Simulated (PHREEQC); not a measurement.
PHREEQC input (ion-association model, phreeqc.dat):

```
SOLUTION 1
  temp 25
  units mol/kgw
  pH 7 charge
  S(6) 0.005
  Na 0.005
  P 0.00032
  K 0.00064
END
```

Output (species under 1e-12 mol/kgw left out):

```
Initial solution 1.

-----------------------------Solution composition------------------------------

	Elements           Molality       Moles

	K                 6.400e-04   6.400e-04
	Na                5.000e-03   5.000e-03
	P                 3.200e-04   3.200e-04
	S(6)              5.000e-03   5.000e-03

----------------------------Description of solution----------------------------

                                       pH  =   2.480      Charge balance
                                       pe  =   4.000
    Specific Conductance (µS/cm,  25°C)  = 2052
                        Density (g/cm³)  =   0.99759
                               Volume (L)  =   1.00307
                        Activity of water  =   1.000
                 Ionic strength (mol/kgw)  =   1.324e-02
                       Mass of water (kg)  =   1.000e+00
                 Total alkalinity (eq/kg)  =  -4.680e-03
                       Temperature (°C)  =  25.00
                  Electrical balance (eq)  =  -7.806e-17
 Percent error, 100*(Cat-|An|)/(Cat+|An|)  =  -0.00
                               Iterations  =   9
                                  Total H  = 1.110178e+02
                                  Total O  = 5.552750e+01

----------------------------Distribution of species----------------------------

                                               Log       Log       Log    mole V
   Species          Molality    Activity  Molality  Activity     Gamma  cm³/mol

   H+              3.664e-03   3.312e-03    -2.436    -2.480    -0.044      0.00
   OH-             3.442e-12   3.055e-12   -11.463   -11.515    -0.052     -4.02
   H2O             5.551e+01   9.998e-01     1.744    -0.000     0.000     18.07
K             6.400e-04
   K+              6.289e-04   5.584e-04    -3.201    -3.253    -0.052      9.08
   KSO4-           1.115e-05   9.966e-06    -4.953    -5.001    -0.049     34.18
   KHPO4-          4.552e-12   4.069e-12   -11.342   -11.391    -0.049     38.20
Na            5.000e-03
   Na+             4.937e-03   4.403e-03    -2.307    -2.356    -0.050     -1.36
   NaSO4-          6.271e-05   5.605e-05    -4.203    -4.251    -0.049     14.46
   NaHPO4-         3.589e-11   3.208e-11   -10.445   -10.494    -0.049     34.43
P             3.200e-04
   H2PO4-          2.231e-04   1.994e-04    -3.652    -3.700    -0.049     33.30
   H3PO4           9.694e-05   9.724e-05    -4.013    -4.012     0.001     47.41
   HPO4-2          5.888e-09   3.737e-09    -8.230    -8.427    -0.197      7.02
   NaHPO4-         3.589e-11   3.208e-11   -10.445   -10.494    -0.049     34.43
   KHPO4-          4.552e-12   4.069e-12   -11.342   -11.391    -0.049     38.20
S(6)          5.000e-03
   SO4-2           4.007e-03   2.540e-03    -2.397    -2.595    -0.198     14.83
   HSO4-           9.192e-04   8.181e-04    -3.037    -3.087    -0.051     40.35
   NaSO4-          6.271e-05   5.605e-05    -4.203    -4.251    -0.049     14.46
   KSO4-           1.115e-05   9.966e-06    -4.953    -5.001    -0.049     34.18

------------------------------Saturation indices-------------------------------

  Phase               SI** log IAP   log K(298 K,   1 atm)

  H2(g)           -13.01    -16.11   -3.10  H2
  H2O(g)           -1.50     -0.00    1.50  H2O
  O2(g)           -57.27    -60.16   -2.89  O2

**For a gas, SI = log10(fugacity). Fugacity = pressure * phi / 1 atm.
  For ideal gases, phi = 1.
```

This is a speciation only: nothing precipitates in the calculation. Species that the database lacks are ignored. Rows of some solids may be left out of the saturation table. The pe isn't typed and stays at its default of 4, so the indices of metals, sulfur and redox gases mean little.
